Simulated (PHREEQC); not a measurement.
Predominance of Mn at 25 °C: total Mn 2e-08 mol/kgw, in an inert sodium salt; pH is set by adding NaOH or an inert acid, and the ionic strength runs from 0.010 to 0.15 mol/kgw over the map. No CO2 enters from the air. The second axis is pe, inside the stability field of water, with full redox equilibrium. The run lets Pyrochroite, Pyrolusite, Manganite, Hausmannite, Bixbyite precipitate or redissolve, and no other solid.  Each point names the form that holds most of the Mn.

All values are PHREEQC results (ion-association model, wateq4f.dat), not measurements.

Problem. At pe = -2, how does the predominant form change with pH (grid from 3 to 13, step 1)?

Solution. Mn+2 at pH 3 to 10; MnOH+ at pH 11; Hausmannite (solid) at pH 12 to 13.

Problem. At pe = -5, how does the predominant form change with pH (grid from 6 to 13, step 1)?

Solution. Mn+2 at pH 6 to 10; MnOH+ at pH 11 to 12; Mn(OH)3- at pH 13.

Phases and species missing from the database can't appear, and slow reactions may keep a real system off this map.
